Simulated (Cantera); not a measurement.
# Reactions in the system C-Cl-H-Ti

Source: NASA polynomial tables (part measured, part estimated), evaluated in Cantera. Values are per mole of reaction as written; species without (g) are pure solids or liquids, kept so even where they would boil at 1 bar. TiC: taken at fixed stoichiometry.

C6H6(g) + 8 TiCl4 = 4 CCl4(g) + 8 TiCl2 + 2 CH3(g)

| T (K) | ΔH° (kJ) | ΔS° (J/K) | ΔG° (kJ) | log10 K |
|---|---|---|---|---|
| 300 | 2136.8 | 36.9 | 2125.8 | -370.12 |
| 398 | 2111.5 | -36.2 | 2126.0 | -279.01 |
| 423 | 2105.5 | -51.0 | 2127.1 | -262.66 |
| 448 | 2099.5 | -64.6 | 2128.5 | -248.17 |
| 473 | 2093.7 | -77.3 | 2130.3 | -235.25 |
| 498 | 2087.9 | -89.2 | 2132.3 | -223.66 |
| 523 | 2082.3 | -100.3 | 2134.7 | -213.20 |
| 548 | 2076.7 | -110.8 | 2137.4 | -203.73 |

2 C6H6(g) + 3 Ti + 3 TiCl4 = 6 CH2Cl2(g) + 6 TiC

```csv
T (K),ΔH° (kJ),ΔS° (J/K),ΔG° (kJ),log10 K
300,569.5,379.2,455.7,-79.35
398,554.6,336.1,420.8,-55.23
423,551.1,327.6,412.6,-50.94
448,547.7,319.8,404.5,-47.16
473,544.4,312.6,396.6,-43.79
498,541.1,305.9,388.8,-40.78
523,537.9,299.5,381.3,-38.08
548,534.7,293.5,373.8,-35.63
```
